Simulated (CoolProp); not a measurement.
A single-stage vapour-compression cycle with the fluid: evaporating at 233.15 K (dew point), condensing at 297.15 K (bubble point), superheat 5 K, subcooling 0 K, compressor efficiency 0.8, no pressure losses. The same conditions are run with several fluids, on thermodynamics alone (safety and materials aside).

Model: reference Helmholtz-energy equation of state of each fluid (R1234ze(E): Thol 2016; n-butane: Bücker 2006; trans-2-butene: Lemmon 2005; R134a: Tillner-Roth 1994; R1234yf: Lemmon 2022; R143a: Lemmon and Jacobsen 2000), in CoolProp.

```csv
fluid,cooling COP,pressure ratio,discharge temperature (K),refrigerating effect (kJ/kg),volumetric capacity (kJ/m³)
R1234ze(E),2.12,13.2,317.5,127,275
n-butane,2.25,(withheld),(withheld),279,139
trans-2-butene,2.30,(withheld),330.7,307,(withheld)
R134a,2.16,(withheld),(withheld),145,(withheld)
R1234yf,2.03,10.7,312.0,108,400
R143a,(withheld),8.71,326.6,132,835
```

Q: What belongs in the gaps?

A: 
- n-butane, pressure ratio: 14.0
- n-butane, discharge temperature (K): 319.7
- trans-2-butene, pressure ratio: 14.7
- trans-2-butene, volumetric capacity (kJ/m³): 136
- R134a, pressure ratio: 12.6
- R134a, discharge temperature (K): 330.4
- R134a, volumetric capacity (kJ/m³): 391
- R143a, cooling COP: 2.01
